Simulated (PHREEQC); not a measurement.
Predominance of Cd at 25 °C: total Cd 3e-06 mol/kgw, in an inert sodium salt; pH is set by adding NaOH or an inert acid, and the ionic strength runs from 0.010 to 0.54 mol/kgw over the map. No CO2 enters from the air. The second axis is log10 of total C(4) in mol/kgw; Cd is present as Cd, under 0.21 atm of O2. Only these solids could form: Cd(OH)2, Otavite.  Each point names the form that holds most of the Cd.

Equilibrium calculation in PHREEQC: ion-association model, wateq4f.dat.

```
log total C(4) | pH from 1 to 13 in steps of 1
    -1 | A A A A A A C C C C C B B
  -1.5 | A A A A A A C C C C C B B
    -2 | A A A A A A C C C C C B B
  -2.5 | A A A A A A C C C C C B B
    -3 | A A A A A A A C C C C B B
  -3.5 | A A A A A A A C C C B B B
    -4 | A A A A A A A A C C B B B
  -4.5 | A A A A A A A A C C B B B
    -5 | A A A A A A A A A C B B B
  -5.5 | A A A A A A A A A B B B B
    -6 | A A A A A A A A A B B B B
  -6.5 | A A A A A A A A A B B B B
    -7 | A A A A A A A A A B B B B
```

Key: A = Cd+2, B = Cd(OH)2 (solid), C = Otavite (solid).

Phases and species missing from the database can't appear, and slow reactions may keep a real system off this map.
